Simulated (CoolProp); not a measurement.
The fluid at 169.21 K and 0.00888 MPa expands adiabatically to 0.000988 MPa with isentropic efficiency 1. The same conditions are run with several fluids, on thermodynamics alone (safety and materials aside).

The numbers come from the reference Helmholtz-energy equation of state of each fluid (CH3F (R41): Lemmon 2006; normal hydrogen: Leachman 2009; CHF3 (R23): Penoncello 2003) in CoolProp.

Rank CH3F (R41), normal hydrogen, CHF3 (R23) by work (kJ/kg), highest first.

normal hydrogen (1080), CH3F (R41) (76.6), CHF3 (R23) (37.3)

| fluid | final temperature (K) | final phase | final density (kg/m³) |
|---|---|---|---|
| CH3F (R41) | 138.0 | two-phase, vapour fraction 0.916 | 0.0321 |
| normal hydrogen | 78.0 | gas | 0.00307 |
| CHF3 (R23) | 137.0 | two-phase, vapour fraction 0.926 | 0.0657 |
